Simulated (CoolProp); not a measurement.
The fluid at 465.38 K and 3.69 MPa is throttled through a valve to 1.03 MPa with no heat exchange. The same conditions are run with several fluids, on thermodynamics alone (safety and materials aside).

The numbers come from the reference Helmholtz-energy equation of state of each fluid (ethylbenzene: Zhou 2012; isohexane: Lemmon 2006; n-dodecane: Lemmon 2004; decamethylcyclopentasiloxane (D5): Thol 2019; R113: Marx 1992) in CoolProp.

| fluid | temperature change (K) | final phase | final density (kg/m³) |
|---|---|---|---|
| ethylbenzene | (withheld) | liquid | (withheld) |
| isohexane | -35.1 | two-phase, vapour fraction 0.470 | (withheld) |
| n-dodecane | (withheld) | liquid | (withheld) |
| decamethylcyclopentasiloxane (D5) | (withheld) | liquid | 772 |
| R113 | (withheld) | two-phase, vapour fraction 0.545 | 125 |

### Question
Fill in the missing entries.

### Answer

- ethylbenzene, temperature change (K): +0.4
- ethylbenzene, final density (kg/m³): 702
- isohexane, final density (kg/m³): 65.1
- n-dodecane, temperature change (K): +0.6
- n-dodecane, final density (kg/m³): 617
- decamethylcyclopentasiloxane (D5), temperature change (K): +0.5
- R113, temperature change (K): -51.4
